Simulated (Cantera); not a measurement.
Input: 1 mol Ti, 10 mol NH₃, held at 1373 K and 13.3 mbar.

Method: chemical equilibrium by Gibbs-energy minimisation in Cantera with the NASA 1993 tables (ideal gas, pure condensed phases). Candidate condensed phases: Ti, TiN; 10 gas species. TiN: taken at fixed stoichiometry. Equilibrium is a limit: real reactors are often held back by kinetics, nucleation or transport.

Base state: H₂ 0.769, N₂ 0.231, H 2.53e-5 (mole fractions); condensed: TiN(s).

### Question
What changes in the equilibrium state with this change: NH₃ from 10 to 0.11 mol?

### Answer
```
species       before    after
-----------  -------  -------
H₂             0.769    1.000
H            2.53e-5  2.88e-5
N₂             0.231    <1e-9
TiN(s), mol     1.00    0.110
Ti(β), mol         0    0.890
```
Mutual solubility and eutectic melting of coexisting phases are not modelled. Condensed phases not in the tables: Ti₂N, N, O or C dissolved in the metal.
